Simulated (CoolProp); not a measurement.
Diethyl ether at 413.62 K and 3.81 MPa is throttled through a valve to 1.36 MPa with no heat exchange. Each further row changes one setting.

Computed with CoolProp (reference Helmholtz-energy equation of state, Thol 2014).

```tsv
case	temperature change (K)	final phase	final density (kg/m³)
as stated	-5.3	two-phase, vapour fraction 0.054	326
outlet pressure 0.408 MPa	-59.9	two-phase, vapour fraction 0.516	22.2
outlet pressure 1.77 MPa	-0.7	liquid	542
```
